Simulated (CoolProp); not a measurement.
The fluid at 298.15 K and 0.215 MPa is throttled through a valve to 0.142 MPa with no heat exchange. The same conditions are run with several fluids, on thermodynamics alone (safety and materials aside).

Values from CoolProp's reference Helmholtz-energy equation of state of each fluid (R236FA: Pan 2012; dry air: Lemmon 2000; oxygen: Schmidt 1985; R1234ze(E): Thol 2016; CF4 (R14): Platzer 1990). The equations of Platzer and Polt are older, rougher fits. Blends and air are pseudo-pure fits.

```csv
fluid,temperature change (K),final density (kg/m³)
R236FA,-1.8,9.20
dry air,-0.2,1.66
oxygen,-0.2,1.84
R1234ze(E),-1.5,6.80
CF4 (R14),-0.4,5.07
```
